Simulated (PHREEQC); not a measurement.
Part of a PHREEQC output (ion-association model, phreeqc.dat) (species under 1e-09 mol/kgw left out):

```
Initial solution 1.

-----------------------------Solution composition------------------------------

	Elements           Molality       Moles

	F                 2.160e-01   2.160e-01
	K                 5.400e-03   5.400e-03
	Si                1.000e-04   1.000e-04

----------------------------Description of solution----------------------------

                                       pH  =   1.972      Charge balance
                                       pe  =   4.000
    Specific Conductance (µS/cm,  45°C)  = 6942
                        Density (g/cm³)  =   0.99201
                               Volume (L)  =   1.01262
                        Activity of water  =   0.996
                 Ionic strength (mol/kgw)  =   1.747e-02
                       Mass of water (kg)  =   1.000e+00
                 Total alkalinity (eq/kg)  =  -2.106e-01
                       Temperature (°C)  =  45.00
                  Electrical balance (eq)  =  -1.014e-17
 Percent error, 100*(Cat-|An|)/(Cat+|An|)  =  -0.00
                               Iterations  =  20
                                  Total H  = 1.112226e+02
                                  Total O  = 5.550622e+01

----------------------------Distribution of species----------------------------

                                               Log       Log       Log    mole V
   Species          Molality    Activity  Molality  Activity     Gamma  cm³/mol

   H+              1.197e-02   1.067e-02    -1.922    -1.972    -0.050      0.00
   H2O             5.551e+01   9.962e-01     1.744    -0.002     0.000     18.19
F             2.160e-01
   HF              1.905e-01   1.913e-01    -0.720    -0.718     0.002     13.21
   F-              9.460e-03   8.227e-03    -2.024    -2.085    -0.061     -1.30
   HF2-            7.711e-03   6.732e-03    -2.113    -2.172    -0.059     22.69
   SiF6-2          1.000e-04   5.895e-05    -4.000    -4.229    -0.229     43.58
K             5.400e-03
   K+              5.400e-03   4.699e-03    -2.268    -2.328    -0.060      9.60
Si            1.000e-04
   SiF6-2          1.000e-04   5.895e-05    -4.000    -4.229    -0.229     43.58

------------------------------Saturation indices-------------------------------

  Phase               SI** log IAP   log K(318 K,   1 atm)

  Chalcedony       -9.93    -13.27   -3.33  SiO2
  H2(g)           -12.04    -15.18   -3.13  H2
  H2O(g)           -1.03     -0.00    1.03  H2O
  O2(g)           -52.98    -55.98   -3.01  O2
  Quartz           -9.56    -13.27   -3.70  SiO2
  SiO2(a)         -10.71    -13.27   -2.56  SiO2

**For a gas, SI = log10(fugacity). Fugacity = pressure * phi / 1 atm.
  For ideal gases, phi = 1.
```

What share of the F does its main species hold, and what mean charge does dissolved F carry?

HF holds 88 % of the F; over all its species the charge per F is -0.08.

Precipitation was switched off in this run. Complexes and solids missing from the database can't appear. Away from 25 °C the constants follow the database's enthalpies or fits; those with neither stay at their 25 °C values. SiF6-2 is the database's only silicon fluoride. Rows of some solids may be left out of the saturation table. The pe isn't typed and stays at its default of 4, so the indices of metals, sulfur and redox gases mean little. The printed conductance leaves out ions that have no diffusion coefficient in the database. Solids whose constants lack an enthalpy keep their 25 °C log K in the table.
